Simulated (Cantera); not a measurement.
A perfectly stirred reactor is fed with C2H6 : O2 : N2 = 1 : 7.14 : 26.9 (molar parts), equivalence ratio 0.49, at 1.01 bar; it is adiabatic with a 648 K inlet, and is followed from long to short residence time, starting on the burning branch (τ in s: 0.24, 0.11, 0.05, 0.023, 0.011, 0.0049, 0.0022, 0.001, 0.00047, 0.00021, 9.8e-05, 4.5e-05).

Computed with Cantera and GRI-Mech 3.0 (53 species, 325 reactions).

Q: What does this change do: C2H6 1 to 0.64 parts?

A: 
```json
[
 {"quantity": "blow-out, bracketed by the residence times tried", "before": "burning at 0.210 ms, out at 98.0 µs", "after": "burning at 2.20 ms, out at 1.00 ms"},
 {"quantity": "x(C2H6) at τ = 0.240 s", "before": "6.58e-7", "after": "2.84e-6"},
 {"quantity": "x(O2) at τ = 0.240 s", "before": "0.102", "after": "0.140"},
 {"quantity": "x(CO2) at τ = 0.240 s", "before": "0.0560", "after": "0.0363"},
 {"quantity": "x(CH2O) at τ = 0.240 s", "before": "2.26e-7", "after": "6.11e-7"},
 {"quantity": "x(CO) at τ = 0.240 s", "before": "0.000192", "after": "0.000247"},
 {"quantity": "x(C2H6) at τ = 2.20 ms", "before": "1.60e-5", "after": "0.000108"},
 {"quantity": "x(O2) at τ = 2.20 ms", "before": "0.103", "after": "0.145"},
 {"quantity": "x(CO2) at τ = 2.20 ms", "before": "0.0520", "after": "0.0273"},
 {"quantity": "x(CH2O) at τ = 2.20 ms", "before": "8.80e-6", "after": "3.78e-5"},
 {"quantity": "x(CO) at τ = 2.20 ms", "before": "0.00384", "after": "0.00828"}
]
```

Q: What does this change do: pressure from 1.01 bar to 3.10 bar?

A: 
| quantity | before | after |
|---|---|---|
| blow-out, bracketed by the residence times tried | burning at 0.210 ms, out at 98.0 µs | burning at 0.210 ms, out at 98.0 µs |
| x(C2H6) at τ = 0.240 s | 6.58e-7 | 4.27e-7 |
| x(O2) at τ = 0.240 s | 0.102 | 0.102 |
| x(CO2) at τ = 0.240 s | 0.0560 | 0.0562 |
| x(CH2O) at τ = 0.240 s | 2.26e-7 | 1.50e-7 |
| x(CO) at τ = 0.240 s | 0.000192 | 8.27e-5 |
| x(C2H6) at τ = 2.20 ms | 1.60e-5 | 1.20e-5 |
| x(O2) at τ = 2.20 ms | 0.103 | 0.103 |
| x(CO2) at τ = 2.20 ms | 0.0520 | 0.0541 |
| x(CH2O) at τ = 2.20 ms | 8.80e-6 | 4.67e-6 |
| x(CO) at τ = 2.20 ms | 0.00384 | 0.00196 |
